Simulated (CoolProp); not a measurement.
A simple Rankine cycle with diethyl ether: condensing at 304.15 K, boiler at 1.07 MPa, turbine inlet 398.3 K, turbine efficiency 0.7, pump efficiency 0.8, no recuperator. Each further row changes one setting.

Model: reference Helmholtz-energy equation of state, Thol 2014, in CoolProp.

| case | thermal efficiency (%) | net work (kJ/kg) | heat in (kJ/kg) | turbine exit temperature (K) | volume ratio over the turbine |
|---|---|---|---|---|---|
| as stated | 12.5 | [?] | 499 | [?] | 13.0 |
| turbine inlet 418.3 K | 12.4 | 67.5 | 545 | [?] | 12.5 |
| condensing temperature 296.15 K | 13.5 | 69.8 | 518 | 342.0 | 17.4 |
| boiler pressure 0.749 MPa | 11.0 | 56.4 | 513 | 357.5 | 8.54 |
| turbine efficiency 0.6 | 10.6 | 53.1 | 499 | [?] | 13.2 |

Some entries are withheld; supply them.


- as stated, net work (kJ/kg): 62.2
- as stated, turbine exit temperature (K): 346.7
- turbine inlet 418.3 K, turbine exit temperature (K): 369.0
- turbine efficiency 0.6, turbine exit temperature (K): 351.7
